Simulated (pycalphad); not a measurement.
All values are pycalphad results on the COST 507 light-alloy database (1999) (1 atm), not direct measurements. The data set is of 1999 and partly superseded. Not assessed as a whole: an extrapolation from subsystems, which can miss ternary compounds. Amounts are mole fractions of atoms.

Question: Give the equilibrium state of Al-2.29Zr-0.87Si (at.%) at 1050 K.

Answer: 
```
T = 1050.00 K, P = 101325 Pa, N = 1 mol of atoms
G = -49838 J/mol, H = 28169 J/mol, S = 74.29 J/(mol K)  (SER reference)
chemical potentials (J/mol): Al -46488, Zr -185050, Si -66764
phase             fraction      x(Al)      x(Zr)      x(Si)
LIQUID              0.9127     0.9893     0.0012     0.0095
AL3ZR               0.0873     0.7500     0.2500       none
```

Question: Give the equilibrium state of Al-2.29Zr-0.87Si (at.%) at 810 K.

Answer: 
```
T = 810.00 K, P = 101325 Pa, N = 1 mol of atoms
G = -34221 J/mol, H = 10387 J/mol, S = 55.07 J/(mol K)  (SER reference)
chemical potentials (J/mol): Al -30731, Zr -179007, Si -41617
phase             fraction      x(Al)      x(Zr)      x(Si)
FCC_A1              0.9257     0.9992    0.00027   0.000572
AL3ZR               0.0579     0.7500     0.2500       none
SIZR                0.0163       none     0.5000     0.5000
```

Database names, with the compositions (at.%) that they take in these runs: AL3ZR: Al 75 Zr 25; SIZR: Zr 50 Si 50. FCC_A1 is fcc. An entry "none" or "no" means that the model of the phase leaves that element out.
